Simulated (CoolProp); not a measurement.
CHF3 (R23) at 298.15 K and 6.69 MPa flows at 1.4 m/s in a round tube of 100 mm bore and 1.5 µm roughness, fully developed (64/Re and Nu = 3.66 if laminar; Colebrook and Gnielinski if turbulent). Each further row changes one setting.

Model: reference Helmholtz-energy equation of state, Penoncello 2003, in CoolProp.

| case | Reynolds number | Darcy friction factor | pressure drop (Pa/m) | heat-transfer coefficient (W/(m² K)) | mass flow (kg/h) |
|---|---|---|---|---|---|
| as stated | (withheld) | (withheld) | (withheld) | 2830 | (withheld) |
| velocity 2.8 m/s | 3650000 | (withheld) | 353 | (withheld) | 70300 |
| diameter 200 mm | 3650000 | 0.00981 | 42.7 | (withheld) | 141000 |

### Question
Complete the blanks.

### Answer

- as stated, Reynolds number: 1820000
- as stated, Darcy friction factor: 0.0110
- as stated, pressure drop (Pa/m): 95.9
- as stated, mass flow (kg/h): 35200
- velocity 2.8 m/s, Darcy friction factor: 0.0101
- velocity 2.8 m/s, heat-transfer coefficient (W/(m² K)): 5280
- diameter 200 mm, heat-transfer coefficient (W/(m² K)): 2560

Viscosity comes from a separate model (Shan 2000). Thermal conductivity comes from a separate model (Shan 2000).
